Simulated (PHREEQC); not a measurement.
Solution (20 °C): 0.0003 mol/kgw PbCl2, 3.2e-05 mol/kgw HNO3 and 0.00064 mol/kgw Cu(NO3)2. Closed to the air; pH follows from the charge balance.

Equilibrium calculation in PHREEQC: ion-association model, wateq4f.dat.

```tsv
quantity	before	after
pH	4.51	4.49
Pb+2 (mol/kgw)	0.000291	0.000281
PbCl+ (mol/kgw)	4.81e-6	1.45e-5
PbNO3+ (mol/kgw)	4.45e-6	4.20e-6
PbOH+ (mol/kgw)	1.55e-7	1.40e-7
SI of Pb(OH)2 (Pb(OH)2)	-2.94	-1.36
SI of Cotunnite (PbCl2)	-5.30	-6.01
```

Question: Which change was made?
A. temperature from 20 to 30 °C
B. Cu(NO3)2 left out
C. temperature from 20 to 45 °C
D. temperature from 20 to 75 °C
E. diluted 100-fold with water

Answer: D, temperature from 20 to 75 °C

No solid was allowed to form. Away from 25 °C the constants follow the database's enthalpies or fits; those with neither stay at their 25 °C values.
